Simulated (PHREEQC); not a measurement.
PHREEQC input (ion-association model, wateq4f.dat):

```
SOLUTION 1
  temp 3.7
  units mol/kgw
  pH 7 charge
  N(5) 0.02448
  Pb 0.0121
  Na 0.000344
  S(6) 3.2e-05
END
```

Output (species under 1e-12 mol/kgw left out):

```
Initial solution 1.

-----------------------------Solution composition------------------------------

	Elements           Molality       Moles

	N(5)              2.448e-02   2.448e-02
	Na                3.440e-04   3.440e-04
	Pb                1.210e-02   1.210e-02
	S(6)              3.200e-05   3.200e-05

----------------------------Description of solution----------------------------

                                       pH  =   4.905      Charge balance
                                       pe  =   4.000
                        Activity of water  =   0.999
                 Ionic strength (mol/kgw)  =   3.304e-02
                       Mass of water (kg)  =   1.000e+00
                 Total alkalinity (eq/kg)  =   6.209e-14
                       Temperature (°C)  =   3.70
                  Electrical balance (eq)  =   3.646e-12
 Percent error, 100*(Cat-|An|)/(Cat+|An|)  =   0.00
                               Iterations  =   7
                                  Total H  = 1.110125e+02
                                  Total O  = 5.557980e+01

----------------------------Distribution of species----------------------------

                                               Log       Log       Log    mole V
   Species          Molality    Activity  Molality  Activity     Gamma  cm³/mol

   H+              1.423e-05   1.244e-05    -4.847    -4.905    -0.059      0.00
   OH-             1.562e-10   1.316e-10    -9.806    -9.881    -0.074     (0)
   H2O             5.551e+01   9.994e-01     1.744    -0.000     0.000     18.02
N(5)          2.448e-02
   NO3-            2.270e-02   1.905e-02    -1.644    -1.720    -0.076     (0)
   PbNO3+          1.775e-03   1.507e-03    -2.751    -2.822    -0.071     (0)
Na            3.440e-04
   Na+             3.440e-04   2.928e-04    -3.463    -3.534    -0.070     (0)
   NaSO4-          9.717e-09   8.309e-09    -8.012    -8.080    -0.068     (0)
Pb            1.210e-02
   Pb+2            1.029e-02   5.349e-03    -1.988    -2.272    -0.284     (0)
   PbNO3+          1.775e-03   1.507e-03    -2.751    -2.822    -0.071     (0)
   PbSO4           1.955e-05   1.970e-05    -4.709    -4.705     0.003     (0)
   PbOH+           9.869e-06   8.380e-06    -5.006    -5.077    -0.071     (0)
   Pb2OH+3         4.370e-06   1.004e-06    -5.359    -5.998    -0.639     (0)
   Pb(SO4)2-2      1.302e-09   6.772e-10    -8.885    -9.169    -0.284     (0)
   Pb(OH)2         2.600e-10   2.620e-10    -9.585    -9.582     0.003     (0)
S(6)          3.200e-05
   PbSO4           1.955e-05   1.970e-05    -4.709    -4.705     0.003     (0)
   SO4-2           1.243e-05   6.550e-06    -4.906    -5.184    -0.278     (0)
   NaSO4-          9.717e-09   8.309e-09    -8.012    -8.080    -0.068     (0)
   HSO4-           6.126e-09   5.204e-09    -8.213    -8.284    -0.071     (0)
   Pb(SO4)2-2      1.302e-09   6.772e-10    -8.885    -9.169    -0.284     (0)

------------------------------Saturation indices-------------------------------

  Phase               SI** log IAP   log K(276 K,   1 atm)

  Anglesite         0.46     -7.46   -7.91  PbSO4
  H2(g)           -17.81    -20.86   -3.05  H2
  H2O(g)           -2.10     -0.00    2.10  H2O
  Larnakite        -0.00      0.08    0.08  PbO:PbSO4
  Litharge         -6.11      7.54   13.64  PbO
  Massicot         -6.32      7.54   13.86  PbO
  Minium          -39.06     40.43   79.49  Pb3O4
  Mirabilite      -10.07    -12.25   -2.18  Na2SO4:10H2O
  O2(g)           -55.36    -58.06   -2.70  O2
  Pb(OH)2          -1.40      7.54    8.94  Pb(OH)2
  Pb2O(OH)2       -11.12     15.08   26.20  PbO:Pb(OH)2
  Pb2O3           -28.15     32.89   61.04  Pb2O3
  Pb3O2SO4         -3.95      7.62   11.57  PbSO4:2PbO
  Pb4(OH)6SO4      -5.94     15.16   21.10  Pb4(OH)6SO4
  Pb4O3SO4         -8.92     15.16   24.08  PbSO4:3PbO
  PbMetal         -14.52    -10.27    4.25  Pb
  PbO:0.3H2O       -5.44      7.54   12.98  PbO:0.33H2O
  Plattnerite     -27.94     25.35   53.29  PbO2
  Thenardite      -12.10    -12.25   -0.15  Na2SO4

**For a gas, SI = log10(fugacity). Fugacity = pressure * phi / 1 atm.
  For ideal gases, phi = 1.
```

This is a speciation only: nothing precipitates in the calculation. Examples of supersaturated solids here: Anglesite. Others may be too. Complexes and solids missing from the database can't appear. Constants without temperature data keep their 25 °C values here. Rows of some solids may be left out of the saturation table. The pe isn't typed and stays at its default of 4, so the indices of metals, sulfur and redox gases mean little. Solids whose constants lack an enthalpy keep their 25 °C log K in the table.
